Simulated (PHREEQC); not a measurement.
PHREEQC input (Pitzer model, pitzer.dat):

```
SOLUTION 1
  temp 42
  units mol/kgw
  pH 7 charge
  Cl 2.8
  Ca 1.4
END
```

Output (species under 1e-08 mol/kgw left out):

```
Initial solution 1.

-----------------------------Solution composition------------------------------

	Elements           Molality       Moles

	Ca                1.400e+00   1.400e+00
	Cl                2.800e+00   2.800e+00

----------------------------Description of solution----------------------------

                                       pH  =   5.996      Charge balance
                                       pe  =   4.000
    Specific Conductance (µS/cm,  42°C)  = 152177
                        Density (g/cm³)  =   1.10598
                               Volume (L)  =   1.04466
                        Activity of water  =   0.916
                 Ionic strength (mol/kgw)  =   4.200e+00
                       Mass of water (kg)  =   1.000e+00
                 Total alkalinity (eq/kg)  =   2.245e-14
                       Temperature (°C)  =  42.00
                  Electrical balance (eq)  =   2.383e-10
 Percent error, 100*(Cat-|An|)/(Cat+|An|)  =   0.00
                               Iterations  =   7
                         Gamma iterations  =   4
                      Osmotic coefficient  =   1.15431
                         Density of water  =   0.99143
                                  Total H  = 1.110124e+02
                                  Total O  = 5.550622e+01

----------------------------Distribution of species----------------------------

                                                    MacInnes  MacInnes
                                MacInnes       Log       Log       Log    mole V
   Species          Molality    Activity  Molality  Activity     Gamma  cm³/mol

   OH-             5.456e-07   3.027e-08    -6.263    -7.519    -1.256      3.03
   H+              5.456e-07   1.009e-06    -6.263    -5.996     0.267      0.00
   H2O             5.551e+01   9.164e-01     1.744    -0.038     0.000     18.17
Ca            1.400e+00
   Ca+2            1.400e+00   6.637e-01     0.146    -0.178    -0.324    -14.47
Cl            2.800e+00
   Cl-             2.800e+00   1.667e+00     0.447     0.222    -0.225     20.10

------------------------------Saturation indices-------------------------------

  Phase               SI** log IAP   log K(315 K,   1 atm)

  H2O(g)           -1.13     -0.04    1.09  H2O
  Portlandite     -10.03    -15.22   -5.19  Ca(OH)2

**For a gas, SI = log10(fugacity). Fugacity = pressure * phi / 1 atm.
  For ideal gases, phi = 1.
```

This is a speciation only: nothing precipitates in the calculation. Complexes and solids missing from the database can't appear. At this temperature some constants are extrapolated from 25 °C, and those without enthalpy data are left unchanged. Rows of some solids may be left out of the saturation table. The pe isn't typed and stays at its default of 4, so the indices of metals, sulfur and redox gases mean little. Solids whose constants lack an enthalpy keep their 25 °C log K in the table.
